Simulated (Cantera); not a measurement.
Cantera with NASA thermochemical tables; ideal gases at 1 bar, condensed phases pure. Values are per mole of reaction as written; species without (g) are pure solids or liquids, kept so even where they would boil at 1 bar.

KCl + 2 HF(g) → KHF₂ + HCl(g), with ΔH° = -41.8 kJ and ΔS° = -139.1 J/K at 300 K.

Question: How far is the shortcut ΔG° ≈ ΔH°(300 K) − T·ΔS°(300 K) from the full temperature-dependent value at 1523, 1623, 1723, 1823, 1923, 2023 K?

Answer: 
| T (K) | shortcut (kJ) | full (kJ) | difference (kJ) | difference in log10 K | condensed phases |
|---|---|---|---|---|---|
| 1523 | 170.1 | 131.6 | 38.4 | -1.32 | KCl(l), KHF₂(l) |
| 1623 | 184.0 | 142.9 | 41.1 | -1.32 | KCl(l), KHF₂(l) |
| 1723 | 197.9 | 154.2 | 43.7 | -1.32 | KCl(l), KHF₂(l) |
| 1823 | 211.8 | 165.5 | 46.3 | -1.33 | KCl(l), KHF₂(l) |
| 1923 | 225.7 | 176.8 | 48.9 | -1.33 | KCl(l), KHF₂(l) |
| 2023 | 239.6 | 188.1 | 51.6 | -1.33 | KCl(l), KHF₂(l) |
The shortcut ignores heat capacities and the phase changes listed.
